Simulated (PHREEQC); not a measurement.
PHREEQC input (ion-association model, wateq4f.dat):

```
SOLUTION_SPECIES
  PO4-3 + 3H+ = H3PO4  # constants of phreeqc.dat
    -log_k 21.721
    -delta_h -10.1 kJ
SOLUTION 1
  temp 25
  units mmol/kgw
  pH 7 charge
  F 16
  N(-3) 2
  Si 0.00097
  P 16
END
```

Output (species under 1e-08 mol/kgw left out):

```
Initial solution 1.

-----------------------------Solution composition------------------------------

	Elements           Molality       Moles

	F                 1.600e-02   1.600e-02
	N(-3)             2.000e-03   2.000e-03
	P                 1.600e-02   1.600e-02
	Si                9.700e-07   9.700e-07

----------------------------Description of solution----------------------------

                                       pH  =   2.151      Charge balance
                                       pe  =   4.000
                        Activity of water  =   0.999
                 Ionic strength (mol/kgw)  =   9.734e-03
                       Mass of water (kg)  =   1.000e+00
                 Total alkalinity (eq/kg)  =  -3.000e-02
                       Temperature (°C)  =  25.00
                  Electrical balance (eq)  =   2.647e-17
 Percent error, 100*(Cat-|An|)/(Cat+|An|)  =   0.00
                               Iterations  =  15
                                  Total H  = 1.110824e+02
                                  Total O  = 5.557022e+01

----------------------------Distribution of species----------------------------

                                               Log       Log       Log    mole V
   Species          Molality    Activity  Molality  Activity     Gamma  cm³/mol

   H+              7.733e-03   7.070e-03    -2.112    -2.151    -0.039      0.00
   H2O             5.551e+01   9.993e-01     1.744    -0.000     0.000     18.07
F             1.600e-02
   HF              1.348e-02   1.351e-02    -1.870    -1.869     0.001     (0)
   F-              1.414e-03   1.275e-03    -2.849    -2.895    -0.045     (0)
   H2F2            4.748e-04   4.759e-04    -3.323    -3.322     0.001     (0)
   HF2-            7.334e-05   6.609e-05    -4.135    -4.180    -0.045     (0)
   SiF6-2          9.700e-07   6.509e-07    -6.013    -6.186    -0.173     (0)
N(-3)         2.000e-03
   NH4+            2.000e-03   1.806e-03    -2.699    -2.743    -0.044     (0)
P             1.600e-02
   H2PO4-          8.243e-03   7.469e-03    -2.084    -2.127    -0.043     (0)
   H3PO4           7.757e-03   7.774e-03    -2.110    -2.109     0.001     (0)
   HPO4-2          9.774e-08   6.560e-08    -7.010    -7.183    -0.173     (0)
Si            9.700e-07
   SiF6-2          9.700e-07   6.509e-07    -6.013    -6.186    -0.173     (0)

------------------------------Saturation indices-------------------------------

  Phase               SI** log IAP   log K(298 K,   1 atm)

  Chalcedony       -6.85    -10.40   -3.55  SiO2
  Cristobalite     -6.81    -10.40   -3.59  SiO2
  H2(g)           -12.30    -15.45   -3.15  H2
  H2O(g)           -1.51     -0.00    1.51  H2O
  NH3(g)          -11.61     -9.84    1.77  NH3
  O2(g)           -58.59    -61.48   -2.89  O2
  Quartz           -6.42    -10.40   -3.98  SiO2
  Silicagel        -7.38    -10.40   -3.02  SiO2
  SiO2(a)          -7.69    -10.40   -2.71  SiO2

**For a gas, SI = log10(fugacity). Fugacity = pressure * phi / 1 atm.
  For ideal gases, phi = 1.
```

This is a speciation only: nothing precipitates in the calculation. wateq4f.dat counts part of the HF as a dimer, H2F2, which phreeqc.dat doesn't know; its constant is uncertain. H3PO4, which wateq4f.dat lacks, is added to it with the constant of phreeqc.dat. SiF6-2 is the database's only silicon fluoride. Rows of some solids may be left out of the saturation table. The pe isn't typed and stays at its default of 4, so the indices of metals, sulfur and redox gases mean little.
